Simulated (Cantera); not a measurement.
Charge: 1 mol SiC, 0.12 mol H2O, 50 mol N2.

These are equilibrium values from Cantera (NASA tables, ideal gas, pure condensed phases), not measurements of a reactor. Candidate condensed phases: C, C6H6, C7H8, C8H18, H2O, Si, SiC, SiO2, Si2N2O, Si3N4; 151 gas species. N2 is the only nitrogen source here; it is nearly inert below about 1500 K, so the nitride shown seldom forms there in practice. Mutual solubility and eutectic melting of coexisting phases are not modelled. Equilibrium is a limit: real reactors are often held back by kinetics, nucleation or transport.

Question: What condenses at these points (T in K, P in Pa): (1948, 22); (1448, 1000000); (1848, 1000000); (1148, 0.10); (1848, 770); (1748, 1000000); (1448, 3.6); (1048, 0.10)?

Answer: 
```tsv
T (K)	P in Pa	condensed phases	Si condensed (%)
1948	22	C + SiC	73.9
1448	1000000	C + Si2N2O + Si3N4	100.0
1848	1000000	C + Si3N4	100.0
1148	0.10	SiC + Si2N2O	99.9
1848	770	SiC	93.1
1748	1000000	C + Si2N2O + Si3N4	100.0
1448	3.6	SiC	94.0
1048	0.10	C + SiC + Si2N2O	100.0
```
